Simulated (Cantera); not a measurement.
## Reactions in the system Cl-H-Mg-O

Cantera with NASA thermochemical tables; ideal gases at 1 bar, condensed phases pure. Values are per mole of reaction as written; species without (g) are pure solids or liquids, kept so even where they would boil at 1 bar.

2 HCl(g) + Mg + O2(g) = 2 Cl(g) + Mg(OH)2

| T (K) | ΔH° (kJ) | ΔS° (J/K) | ΔG° (kJ) | log10 K | condensed phases |
|---|---|---|---|---|---|
| 300 | -497.5 | -217.8 | -432.1 | 75.23 | Mg(s), Mg(OH)2(s) |
| 548 | -491.9 | -205.0 | -379.6 | 36.18 | Mg(s), Mg(OH)2(s) |
| 598 | -490.4 | -202.4 | -369.4 | 32.26 | Mg(s), Mg(OH)2(s) |
| 648 | -488.9 | -199.9 | -359.3 | 28.96 | Mg(s), Mg(OH)2(s) |
| 698 | -487.3 | -197.6 | -349.4 | 26.15 | Mg(s), Mg(OH)2(s) |
| 748 | -485.8 | -195.5 | -339.6 | 23.71 | Mg(s), Mg(OH)2(s) |
| 798 | -484.2 | -193.5 | -329.8 | 21.59 | Mg(s), Mg(OH)2(s) |
| 848 | -482.7 | -191.7 | -320.2 | 19.72 | Mg(s), Mg(OH)2(s) |
| 898 | -481.3 | -190.0 | -310.7 | 18.07 | Mg(s), Mg(OH)2(s) |
| 948 | -488.3 | -197.5 | -301.0 | 16.58 | Mg(l), Mg(OH)2(s) |
| 998 | -486.9 | -196.2 | -291.1 | 15.24 | Mg(l), Mg(OH)2(s) |

MgCl2(g) + 2 H2O2(g) = Mg(OH)2 + 2 O(g) + 2 HCl(g)

```csv
T (K),ΔH° (kJ),ΔS° (J/K),ΔG° (kJ),log10 K
300,54.2,13.3,50.2,-8.74
548,64.2,37.5,43.6,-4.16
598,66.1,40.9,41.7,-3.64
648,68.0,44.0,39.5,-3.19
698,69.9,46.7,37.3,-2.79
748,71.6,49.2,34.9,-2.43
798,73.4,51.4,32.3,-2.12
848,75.1,53.6,29.7,-1.83
898,76.9,55.5,27.0,-1.57
948,78.6,57.4,24.2,-1.33
998,80.3,59.1,21.3,-1.11
```
